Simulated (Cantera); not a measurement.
# Thermodynamics of thermal oxidation and active oxidation of silicon, feed Si + O2 + H2

A closed system holds: 1 mol Si, a varied amount of O2, 93 mol H2, held at 750 Torr.

Equilibrium computed with Cantera from the NASA thermochemical tables; the gas is ideal and each condensed phase is pure. Candidate condensed phases: H2O, Si, SiO2; 18 gas species. Mutual solubility and eutectic melting of coexisting phases are not modelled. The tables hold silica as quartz up to 1696 K and as liquid above; real silica turns to tridymite and cristobalite and melts near 1996 K. The numbers say what is thermodynamically allowed, not how fast it happens.

Problem. Map the stable condensed phases over T = 1148, 1198, 1248, 1298, 1348, 1398, 1448, 1498, 1548, 1598, 1648, 1698, 1748, 1798 K and n(O2) in mol = 0.004, 0.0064, 0.01, 0.016, 0.026, 0.041, 0.065, 0.1, 0.17.

Solution. 
```
T in K \ n(O2) in mol
          0.004 0.0064   0.01  0.016  0.026  0.041  0.065    0.1   0.17
   1798       A      A      A      A      A      A      A      A      A
   1748       A      A      A      A      A      A      A      A      A
   1698       A      A      A      A      A      A      A      A      A
   1648       A      A      A      A      A      A      A      A      A
   1598       A      A      A      A      A      A      A      A      B
   1548       A      A      A      A      A      A      B      B      B
   1498       A      A      A      A      B      B      B      B      B
   1448       A      A      B      B      B      B      B      B      B
   1398       B      B      B      B      B      B      B      B      B
   1348       B      B      B      B      B      B      B      B      B
   1298       B      B      B      B      B      B      B      B      B
   1248       B      B      B      B      B      B      B      B      B
   1198       B      B      B      B      B      B      B      B      B
   1148       B      B      B      B      B      B      B      B      B
```
A: Si; B: Si + SiO2.
